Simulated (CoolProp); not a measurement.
A single-stage vapour-compression cycle with the fluid: evaporating at 234.15 K (dew point), condensing at 304.15 K (bubble point), superheat 8 K, subcooling 2 K, compressor efficiency 0.9, no pressure losses. The same conditions are run with several fluids, on thermodynamics alone (safety and materials aside).

Computed with CoolProp (reference Helmholtz-energy equation of state of each fluid (sulfur dioxide: Gao 2016; R236FA: Pan 2012; isobutene: Lemmon 2005; 1-butene: Lemmon 2005; cis-2-butene: Lemmon 2005; dimethyl ether: Wu 2011)).

| fluid | cooling COP | pressure ratio | discharge temperature (K) | refrigerating effect (kJ/kg) | volumetric capacity (kJ/m³) |
|---|---|---|---|---|---|
| sulfur dioxide | 2.23 | 20.8 | [?] | 326 | 240 |
| R236FA | 2.10 | [?] | 311.1 | 102 | 121 |
| isobutene | 2.30 | 15.4 | [?] | [?] | [?] |
| 1-butene | 2.31 | 15.4 | 331.9 | 284 | 184 |
| cis-2-butene | 2.37 | 18.5 | [?] | 318 | 125 |
| dimethyl ether | 2.31 | 13.4 | 352.0 | 334 | 408 |

Fill in the missing entries.


- sulfur dioxide, discharge temperature (K): 469.0
- R236FA, pressure ratio: 21.3
- isobutene, discharge temperature (K): 328.2
- isobutene, refrigerating effect (kJ/kg): 279
- isobutene, volumetric capacity (kJ/m³): 187
- cis-2-butene, discharge temperature (K): 341.9
